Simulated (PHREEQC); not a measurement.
PHREEQC input (ion-association model, phreeqc.dat):

```
SOLUTION 1
  temp 25
  units mol/kgw
  pH 7 charge
  B 0.0188
  K 0.0036
  Cl 0.052
  Na 0.052
END
```

Output (species under 1e-12 mol/kgw left out):

```
Initial solution 1.

-----------------------------Solution composition------------------------------

	Elements           Molality       Moles

	B                 1.880e-02   1.880e-02
	Cl                5.200e-02   5.200e-02
	K                 3.600e-03   3.600e-03
	Na                5.200e-02   5.200e-02

----------------------------Description of solution----------------------------

                                       pH  =   8.519      Charge balance
                                       pe  =   4.000
    Specific Conductance (µS/cm,  25°C)  = 5907
                        Density (g/cm³)  =   0.99986
                               Volume (L)  =   1.00448
                        Activity of water  =   0.998
                 Ionic strength (mol/kgw)  =   5.560e-02
                       Mass of water (kg)  =   1.000e+00
                 Total alkalinity (eq/kg)  =   3.600e-03
                       Temperature (°C)  =  25.00
                  Electrical balance (eq)  =  -2.399e-16
 Percent error, 100*(Cat-|An|)/(Cat+|An|)  =  -0.00
                               Iterations  =   8
                                  Total H  = 1.110652e+02
                                  Total O  = 5.556262e+01

----------------------------Distribution of species----------------------------

                                               Log       Log       Log    mole V
   Species          Molality    Activity  Molality  Activity     Gamma  cm³/mol

   OH-             4.153e-06   3.340e-06    -5.382    -5.476    -0.095     -3.86
   H+              3.560e-09   3.024e-09    -8.449    -8.519    -0.071      0.00
   H2O             5.551e+01   9.979e-01     1.744    -0.001     0.000     18.07
B             1.880e-02
   H3BO3           1.520e-02   1.540e-02    -1.818    -1.812     0.006     39.23
   H2BO3-          3.596e-03   2.931e-03    -2.444    -2.533    -0.089     (0)
Cl            5.200e-02
   Cl-             5.200e-02   4.198e-02    -1.284    -1.377    -0.093     18.26
K             3.600e-03
   K+              3.600e-03   2.901e-03    -2.444    -2.537    -0.094      9.18
Na            5.200e-02
   Na+             5.200e-02   4.258e-02    -1.284    -1.371    -0.087     -1.20

------------------------------Saturation indices-------------------------------

  Phase               SI** log IAP   log K(298 K,   1 atm)

  H2(g)           -25.09    -28.19   -3.10  H2
  H2O(g)           -1.50     -0.00    1.50  H2O
  Halite           -4.32     -2.75    1.57  NaCl
  O2(g)           -33.11    -36.00   -2.89  O2
  Sylvite          -4.81     -3.91    0.90  KCl

**For a gas, SI = log10(fugacity). Fugacity = pressure * phi / 1 atm.
  For ideal gases, phi = 1.
```

Precipitation was switched off in this run. Species that the database lacks are ignored. Rows of some solids may be left out of the saturation table. The pe isn't typed and stays at its default of 4, so the indices of metals, sulfur and redox gases mean little. The printed conductance leaves out ions that have no diffusion coefficient in the database.
